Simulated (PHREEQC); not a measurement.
PHREEQC input (ion-association model, wateq4f.dat):

```
SOLUTION 1
  temp 55
  units mol/kgw
  pH 7 charge
  B 0.074
  F 0.436
  Na 0.214
  S(6) 0.00035
  K 0.00035
END
```

Output:

```
Initial solution 1.

-----------------------------Solution composition------------------------------

	Elements           Molality       Moles

	B                 7.400e-02   7.400e-02
	F                 4.360e-01   4.360e-01
	K                 3.500e-04   3.500e-04
	Na                2.140e-01   2.140e-01
	S(6)              3.500e-04   3.500e-04

----------------------------Description of solution----------------------------

                                       pH  =   4.477      Charge balance
                                       pe  =   4.000
                        Activity of water  =   0.993
                 Ionic strength (mol/kgw)  =   2.073e-01
                       Mass of water (kg)  =   1.000e+00
                 Total alkalinity (eq/kg)  =  -2.224e-01
                       Temperature (°C)  =  55.00
                  Electrical balance (eq)  =  -9.736e-11
 Percent error, 100*(Cat-|An|)/(Cat+|An|)  =  -0.00
                               Iterations  =   9
                                  Total H  = 1.110361e+02
                                  Total O  = 5.551927e+01

----------------------------Distribution of species----------------------------

                                               Log       Log       Log    mole V
   Species          Molality    Activity  Molality  Activity     Gamma  cm³/mol

   H+              4.237e-05   3.335e-05    -4.373    -4.477    -0.104      0.00
   OH-             3.044e-09   2.104e-09    -8.516    -8.677    -0.161     (0)
   H2O             5.551e+01   9.927e-01     1.744    -0.003     0.000     18.28
B             7.400e-02
   BF4-            6.544e-02   4.341e-02    -1.184    -1.362    -0.178     (0)
   BF3OH-          5.598e-03   3.714e-03    -2.252    -2.430    -0.178     (0)
   BF2(OH)2-       2.827e-03   1.875e-03    -2.549    -2.727    -0.178     (0)
   H3BO3           1.240e-04   1.301e-04    -3.906    -3.886     0.021     (0)
   BF(OH)3-        9.194e-06   6.099e-06    -5.037    -5.215    -0.178     (0)
   H2BO3-          5.564e-09   3.691e-09    -8.255    -8.433    -0.178     (0)
F             4.360e-01
   F-              1.281e-01   8.852e-02    -0.892    -1.053    -0.161     (0)
   BF4-            6.544e-02   4.341e-02    -1.184    -1.362    -0.178     (0)
   HF              7.469e-03   7.834e-03    -2.127    -2.106     0.021     (0)
   NaF             7.312e-03   7.669e-03    -2.136    -2.115     0.021     (0)
   BF3OH-          5.598e-03   3.714e-03    -2.252    -2.430    -0.178     (0)
   HF2-            4.392e-03   3.035e-03    -2.357    -2.518    -0.161     (0)
   BF2(OH)2-       2.827e-03   1.875e-03    -2.549    -2.727    -0.178     (0)
   H2F2            4.871e-05   5.109e-05    -4.312    -4.292     0.021     (0)
   BF(OH)3-        9.194e-06   6.099e-06    -5.037    -5.215    -0.178     (0)
H(0)          1.145e-20
   H2              5.724e-21   6.003e-21   -20.242   -20.222     0.021     (0)
K             3.500e-04
   K+              3.497e-04   2.434e-04    -3.456    -3.614    -0.157     (0)
   KSO4-           2.666e-07   1.953e-07    -6.574    -6.709    -0.135     (0)
Na            2.140e-01
   Na+             2.066e-01   1.506e-01    -0.685    -0.822    -0.137     (0)
   NaF             7.312e-03   7.669e-03    -2.136    -2.115     0.021     (0)
   NaSO4-          8.691e-05   6.367e-05    -4.061    -4.196    -0.135     (0)
O(0)          0.000e+00
   O2              0.000e+00   0.000e+00   -43.167   -43.147     0.021     (0)
S(6)          3.500e-04
   SO4-2           2.622e-04   7.099e-05    -3.581    -4.149    -0.567     (0)
   NaSO4-          8.691e-05   6.367e-05    -4.061    -4.196    -0.135     (0)
   HSO4-           6.648e-07   4.749e-07    -6.177    -6.323    -0.146     (0)
   KSO4-           2.666e-07   1.953e-07    -6.574    -6.709    -0.135     (0)

------------------------------Saturation indices-------------------------------

  Phase               SI** log IAP   log K(328 K,   1 atm)

  H2(g)           -16.95    -20.22   -3.27  H2
  H2O(g)           -0.81     -0.00    0.80  H2O
  Mirabilite       -5.98     -5.83    0.16  Na2SO4:10H2O
  O2(g)           -40.10    -43.15   -3.05  O2
  Thenardite       -5.58     -5.79   -0.22  Na2SO4

**For a gas, SI = log10(fugacity). Fugacity = pressure * phi / 1 atm.
  For ideal gases, phi = 1.
```

This is a speciation only: nothing precipitates in the calculation. At this temperature some constants are extrapolated from 25 °C, and those without enthalpy data are left unchanged. Real BF4- forms and hydrolyses slowly; the run takes it at equilibrium. Rows of some solids may be left out of the saturation table. The pe isn't typed and stays at its default of 4, so the indices of metals, sulfur and redox gases mean little. Solids whose constants lack an enthalpy keep their 25 °C log K in the table.
